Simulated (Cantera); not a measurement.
An isothermal, constant-pressure homogeneous reactor starts with C2H4 : O2 : N2 = 0.0062 : 0.011 : 1 (molar parts), equivalence ratio 1.7, at 1150 K and 1.80 bar. Integrator tolerance rtol = 1e-08.

Computed with Cantera and GRI-Mech 3.0 (53 species, 325 reactions). GRI-Mech 3.0 was tuned for natural gas; its chemistry of ethylene as a main component is partial and can be far from experiment.

What does this change do: O2 0.011 to 0.002 parts?


```tsv
quantity	before	after
x(C2H4) at 5.00 s	1.65e-5 (gas-phase equilibrium <1e-12)	0.00151 (gas-phase equilibrium 8.80e-5)
x(O2) at 5.00 s	2.04e-5 (gas-phase equilibrium <1e-12)	1.38e-7 (gas-phase equilibrium <1e-12)
x(NO) at 5.00 s	9.76e-10 (gas-phase equilibrium <1e-12)	1.30e-10 (gas-phase equilibrium <1e-12)
x(C2H2) at 5.00 s	5.91e-5 (gas-phase equilibrium <1e-12)	0.00272 (gas-phase equilibrium 0.000320)
x(CO) at 5.00 s	0.00957 (gas-phase equilibrium 0.00766)	0.00301 (gas-phase equilibrium 0.00394)
x(CH2) at 5.00 s	2.21e-12 (gas-phase equilibrium <1e-12)	<1e-12 (gas-phase equilibrium <1e-12)
```
GRI-Mech 3.0 stops at C3 and has no aromatics, soot or wall deposition, so with more carbon than oxygen in the feed, carbon stays in small species such as C2H2 where larger ones or solid carbon would form.

What does this change do: temperature 1150 to 1275 K?


| quantity | before | after |
|---|---|---|
| x(C2H4) at 5.00 s | 1.65e-5 (gas-phase equilibrium <1e-12) | 3.68e-6 (gas-phase equilibrium <1e-12) |
| x(O2) at 5.00 s | 2.04e-5 (gas-phase equilibrium <1e-12) | 2.36e-6 (gas-phase equilibrium <1e-12) |
| x(NO) at 5.00 s | 9.76e-10 (gas-phase equilibrium <1e-12) | 1.61e-8 (gas-phase equilibrium 2.74e-11) |
| x(C2H2) at 5.00 s | 5.91e-5 (gas-phase equilibrium <1e-12) | 0.000118 (gas-phase equilibrium <1e-12) |
| x(CO) at 5.00 s | 0.00957 (gas-phase equilibrium 0.00766) | 0.00919 (gas-phase equilibrium 0.00814) |
| x(CH2) at 5.00 s | 2.21e-12 (gas-phase equilibrium <1e-12) | 1.63e-12 (gas-phase equilibrium <1e-12) |
